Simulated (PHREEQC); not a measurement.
PHREEQC input (ion-association model, wateq4f.dat):

```
SOLUTION 1
  temp 49
  units mol/kgw
  pH 7 charge
  F 0.78459
  Cs 0.00049
  Si 0.13
  N(-3) 0.26
END
```

Output (species under 1e-10 mol/kgw left out):

```
Initial solution 1.

-----------------------------Solution composition------------------------------

	Elements           Molality       Moles

	Cs                4.900e-04   4.900e-04
	F                 7.846e-01   7.846e-01
	N(-3)             2.600e-01   2.600e-01
	Si                1.300e-01   1.300e-01

----------------------------Description of solution----------------------------

                                       pH  =   2.938      Charge balance
                                       pe  =   4.000
                        Activity of water  =   0.993
                 Ionic strength (mol/kgw)  =   3.913e-01
                       Mass of water (kg)  =   1.000e+00
                 Total alkalinity (eq/kg)  =  -5.241e-01
                       Temperature (°C)  =  49.00
                  Electrical balance (eq)  =   2.102e-11
 Percent error, 100*(Cat-|An|)/(Cat+|An|)  =   0.00
                               Iterations  =  11
                                  Total H  = 1.120624e+02
                                  Total O  = 5.550913e+01

----------------------------Distribution of species----------------------------

                                               Log       Log       Log    mole V
   Species          Molality    Activity  Molality  Activity     Gamma  cm³/mol

   H+              1.506e-03   1.152e-03    -2.822    -2.938    -0.116      0.00
   H2O             5.551e+01   9.932e-01     1.744    -0.003     0.000     18.23
Cs            4.900e-04
   Cs+             4.900e-04   3.528e-04    -3.310    -3.452    -0.143     (0)
F             7.846e-01
   SiF6-2          1.293e-01   2.865e-02    -0.888    -1.543    -0.654     (0)
   HF              5.357e-03   5.863e-03    -2.271    -2.232     0.039     (0)
   F-              3.367e-03   2.159e-03    -2.473    -2.666    -0.193     (0)
   HF2-            8.542e-05   5.476e-05    -4.068    -4.262    -0.193     (0)
   H2F2            3.315e-05   3.627e-05    -4.480    -4.440     0.039     (0)
N(-3)         2.600e-01
   NH4+            2.600e-01   1.872e-01    -0.585    -0.728    -0.143     (0)
   NH3             4.422e-07   4.422e-07    -6.354    -6.354     0.000     (0)
Si            1.300e-01
   SiF6-2          1.293e-01   2.865e-02    -0.888    -1.543    -0.654     (0)
   H4SiO4          7.287e-04   7.974e-04    -3.137    -3.098     0.039     (0)
   H3SiO4-         3.184e-10   2.093e-10    -9.497    -9.679    -0.182     (0)

------------------------------Saturation indices-------------------------------

  Phase               SI** log IAP   log K(322 K,   1 atm)

  Chalcedony        0.20     -3.09   -3.29  SiO2
  Cristobalite      0.19     -3.09   -3.29  SiO2
  H2(g)           -13.88    -17.12   -3.25  H2
  H2O(g)           -0.94     -0.00    0.94  H2O
  NH3(g)           -7.68     -6.35    1.32  NH3
  O2(g)           -47.95    -50.97   -3.03  O2
  Quartz            0.56     -3.09   -3.65  SiO2
  Silicagel        -0.32     -3.09   -2.78  SiO2
  SiO2(a)          -0.56     -3.09   -2.53  SiO2

**For a gas, SI = log10(fugacity). Fugacity = pressure * phi / 1 atm.
  For ideal gases, phi = 1.
```

Precipitation was switched off in this run. Examples of supersaturated solids here: Quartz (slow to form), Chalcedony (slow to form). Others may be too. At this temperature some constants are extrapolated from 25 °C, and those without enthalpy data are left unchanged. SiF6-2 is the database's only silicon fluoride. Rows of some solids may be left out of the saturation table. The pe isn't typed and stays at its default of 4, so the indices of metals, sulfur and redox gases mean little. Solids whose constants lack an enthalpy keep their 25 °C log K in the table.
